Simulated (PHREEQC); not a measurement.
Make-up at 10 °C: 7.1 mmol/kgw HF, 0.074 mmol/kgw NaF and 0.009 mmol/kgw H4SiO4. It is in equilibrium with CO2 at log p = -3.4 (atm). Otherwise closed; pH follows from the charge balance.

Equilibrium calculation in PHREEQC: ion-association model, phreeqc.dat.

Question: Give the saturation index SI = log(IAP/K) of Chalcedony (SiO2), Quartz (SiO2), before anything precipitates. Which could form?

Answer: Chalcedony -5.34; Quartz -4.86. All of them are undersaturated. (pH 2.69.)

At this temperature some constants are extrapolated from 25 °C, and those without enthalpy data are left unchanged. SiF6-2 is the database's only silicon fluoride.
